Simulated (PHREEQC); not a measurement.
Part of a PHREEQC output (ion-association model, phreeqc.dat) (species under 1e-09 mol/kgw left out):

```
Initial solution 1.

-----------------------------Solution composition------------------------------

	Elements           Molality       Moles

	Fe(2)             2.700e-04   2.700e-04
	Na                3.800e-02   3.800e-02
	S(6)              2.447e-02   2.447e-02

----------------------------Description of solution----------------------------

                                       pH  =   2.605      Charge balance
                                       pe  =   4.000
    Specific Conductance (µS/cm,  78°C)  = 11246
                        Density (g/cm³)  =   0.97563
                               Volume (L)  =   1.02831
                        Activity of water  =   0.999
                 Ionic strength (mol/kgw)  =   5.519e-02
                       Mass of water (kg)  =   1.000e+00
                 Total alkalinity (eq/kg)  =  -1.040e-02
                       Temperature (°C)  =  78.00
                  Electrical balance (eq)  =  -1.377e-15
 Percent error, 100*(Cat-|An|)/(Cat+|An|)  =  -0.00
                               Iterations  =   7
                                  Total H  = 1.110228e+02
                                  Total O  = 5.560410e+01

----------------------------Distribution of species----------------------------

                                               Log       Log       Log    mole V
   Species          Molality    Activity  Molality  Activity     Gamma  cm³/mol

   H+              2.968e-03   2.481e-03    -2.528    -2.605    -0.078      0.00
   H2O             5.551e+01   9.989e-01     1.744    -0.000     0.000     18.52
Fe(2)         2.700e-04
   FeSO4           1.389e-04   1.407e-04    -3.857    -3.852     0.006    -12.60
   Fe+2            1.262e-04   5.483e-05    -3.899    -4.261    -0.362    -19.68
   FeHSO4+         4.896e-06   3.901e-06    -5.310    -5.409    -0.099     (0)
Na            3.800e-02
   Na+             3.647e-02   2.921e-02    -1.438    -1.534    -0.096      0.33
   NaSO4-          1.531e-03   1.234e-03    -2.815    -2.909    -0.093     11.46
S(6)          2.447e-02
   SO4-2           1.537e-02   6.338e-03    -1.813    -2.198    -0.385     16.39
   HSO4-           7.427e-03   5.917e-03    -2.129    -2.228    -0.099     41.61
   NaSO4-          1.531e-03   1.234e-03    -2.815    -2.909    -0.093     11.46
   FeSO4           1.389e-04   1.407e-04    -3.857    -3.852     0.006    -12.60
   FeHSO4+         4.896e-06   3.901e-06    -5.310    -5.409    -0.099     (0)

------------------------------Saturation indices-------------------------------

  Phase               SI** log IAP   log K(351 K,   1 atm)

  H2(g)           -13.43    -16.56   -3.13  H2
  H2O(g)           -0.37     -0.00    0.37  H2O
  Melanterite      -4.71     -6.46   -1.75  FeSO4:7H2O
  O2(g)           -41.64    -44.75   -3.10  O2

**For a gas, SI = log10(fugacity). Fugacity = pressure * phi / 1 atm.
  For ideal gases, phi = 1.
```

### Question
What share of the Fe does its main species hold, and what mean charge does dissolved Fe carry?

### Answer
FeSO4 holds 51 % of the Fe; over all its species the charge per Fe is 0.95.

Precipitation was switched off in this run. Complexes and solids missing from the database can't appear. Away from 25 °C the constants follow the database's enthalpies or fits; those with neither stay at their 25 °C values. Rows of some solids may be left out of the saturation table. The pe isn't typed and stays at its default of 4, so the indices of metals, sulfur and redox gases mean little. Solids whose constants lack an enthalpy keep their 25 °C log K in the table.
